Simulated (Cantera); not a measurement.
A closed system holds: 1 mol SiH4, a varied amount of NO, at 0.0133 bar.

Equilibrium computed with Cantera from the NASA thermochemical tables; the gas is ideal and each condensed phase is pure. Candidate condensed phases: H2O, Si, SiO2, Si2N2O, Si3N4; 35 gas species. Mutual solubility and eutectic melting of coexisting phases are not modelled. The tables hold silica as quartz up to 1696 K and as liquid above; real silica turns to tridymite and cristobalite and melts near 1996 K. Rates play no part.

### Question
What condenses at these points (T in °C, n(NO) in mol): (1550, 3.9); (950, 5); (1750, 0.78); (1450, 0.78); (750, 0.78); (1850, 6); (1550, 7.1); (1250, 0.78)?

### Answer
| T (°C) | n(NO) in mol | condensed phases | Si condensed (%) |
|---|---|---|---|
| 1550 | 3.9 | SiO2 | 100.0 |
| 950 | 5 | SiO2 | 100.0 |
| 1750 | 0.78 | Si | 20.4 |
| 1450 | 0.78 | Si2N2O | 44.0 |
| 750 | 0.78 | Si + SiO2 + Si2N2O | 100.0 |
| 1850 | 6 | SiO2 | 99.6 |
| 1550 | 7.1 | SiO2 | 100.0 |
| 1250 | 0.78 | SiO2 + Si2N2O | 94.9 |
